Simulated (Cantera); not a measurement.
A freely propagating, adiabatic, planar premixed flame of C2H4 : O2 : N2 : CO2 = 1 : 4.05 : 15.2 : 3.7 (molar parts), equivalence ratio 0.74, unburnt at 650 K and 0.133 bar; mixture-averaged transport, grid criteria slope 0.08 and curve 0.16, no radiation.

Detailed kinetics in Cantera: GRI-Mech 3.0 (53 species, 325 reactions). GRI-Mech 3.0 was tuned for natural gas; its chemistry of ethylene as a main component is partial and can be far from experiment. Burning velocities carry a grid error of a few per cent, more on coarse grids.

### Question
How do the results move with these cheaper or finer settings: unity-Lewis-number transport; multicomponent transport; multicomponent+Soret transport; grid criteria slope 0.5, curve 1; grid criteria slope 0.25, curve 0.5; grid criteria slope 0.03, curve 0.06?

### Answer
```json
[
 {"setting": "as above", "laminar burning velocity": "171 cm/s", "thermal thickness": "2.53 mm", "peak x(H2O2)": "7.26e-5", "peak x(CH2CO)": "0.00165", "grid points": "164"},
 {"setting": "unity-Lewis-number transport", "laminar burning velocity": "122 cm/s", "thermal thickness": "2.62 mm", "peak x(H2O2)": "7.84e-5", "peak x(CH2CO)": "0.00137", "grid points": "145"},
 {"setting": "multicomponent transport", "laminar burning velocity": "171 cm/s", "thermal thickness": "2.55 mm", "peak x(H2O2)": "7.30e-5", "peak x(CH2CO)": "0.00165", "grid points": "164"},
 {"setting": "multicomponent+Soret transport", "laminar burning velocity": "169 cm/s", "thermal thickness": "2.53 mm", "peak x(H2O2)": "7.59e-5", "peak x(CH2CO)": "0.00166", "grid points": "164"},
 {"setting": "grid criteria slope 0.5, curve 1", "laminar burning velocity": "186 cm/s", "thermal thickness": "3.00 mm", "peak x(H2O2)": "7.94e-5", "peak x(CH2CO)": "0.00157", "grid points": "54"},
 {"setting": "grid criteria slope 0.25, curve 0.5", "laminar burning velocity": "176 cm/s", "thermal thickness": "2.68 mm", "peak x(H2O2)": "8.20e-5", "peak x(CH2CO)": "0.00162", "grid points": "75"},
 {"setting": "grid criteria slope 0.03, curve 0.06", "laminar burning velocity": "169 cm/s", "thermal thickness": "2.49 mm", "peak x(H2O2)": "7.03e-5", "peak x(CH2CO)": "0.00165", "grid points": "347"}
]
```
The base run took around 40 core-seconds (rough).
Unity Lewis numbers drop preferential diffusion, which matters most where H2 and H carry the flame; Soret adds thermal diffusion.
